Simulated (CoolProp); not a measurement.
A single-stage vapour-compression cycle with the fluid: evaporating at 326.15 K (dew point), condensing at 395.15 K (bubble point), superheat 0 K, subcooling 5 K, compressor efficiency 0.6, no pressure losses. The same conditions are run with several fluids, on thermodynamics alone (safety and materials aside).

Model: reference Helmholtz-energy equation of state of each fluid (n-butane: Bücker 2006; R365MFC: Lemmon 2016; sulfur dioxide: Gao 2016; isohexane: Lemmon 2006; R1234ze(Z): Akasaka 2019; cyclohexane: Zhou 2014), in CoolProp.

```tsv
fluid	cooling COP	pressure ratio	discharge temperature (K)	refrigerating effect (kJ/kg)	volumetric capacity (kJ/m³)
n-butane	1.58	?	?	144	1900
R365MFC	?	6.15	395.1	84.2	?
sulfur dioxide	2.05	4.67	499.9	224	5490
isohexane	1.86	?	395.1	165	438
R1234ze(Z)	1.73	4.95	407.5	90.7	1870
cyclohexane	2.18	7.46	399.4	237	?
```

**Question.** Complete the blanks.

**Answer.** 
- n-butane, pressure ratio: 4.28
- n-butane, discharge temperature (K): 398.0
- R365MFC, cooling COP: 1.74
- R365MFC, volumetric capacity (kJ/m³): 771
- isohexane, pressure ratio: 6.41
- cyclohexane, volumetric capacity (kJ/m³): 304

The compression ends wet for: R365MFC; isohexane.
